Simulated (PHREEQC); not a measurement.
Predominance of Ca at 25 °C: total Ca 1e-05 mol/kgw, in an inert sodium salt; pH is set by adding NaOH or an inert acid, and the ionic strength runs from 0.0011 to 0.42 mol/kgw over the map. No CO2 enters from the air. The second axis is log10 of total P in mol/kgw; Ca is present as Ca, under 0.21 atm of O2. The run lets Portlandite, Hydroxyapatite precipitate or redissolve, and no other solid.  Each point names the form that holds most of the Ca.

The numbers come from PHREEQC with the ion-association model, wateq4f.dat.

```
log total P | pH from 2 to 12 in steps of 0.83
  -1.2 | 1111114433333
 -1.62 | 1111114422333
 -2.03 | 1111111422233
 -2.45 | 1111111122222
 -2.87 | 1111111122222
 -3.28 | 1111111122222
  -3.7 | 1111111112222
 -4.12 | 1111111112222
 -4.53 | 1111111112222
 -4.95 | 1111111111222
 -5.37 | 1111111111122
 -5.78 | 1111111111111
  -6.2 | 1111111111111
```

Key: 1 = Ca+2, 2 = Hydroxyapatite (solid), 3 = CaPO4-, 4 = CaHPO4 (aq).

Phases and species missing from the database can't appear, and slow reactions may keep a real system off this map. H3PO4, which wateq4f.dat lacks, is added to it with the constant of phreeqc.dat.
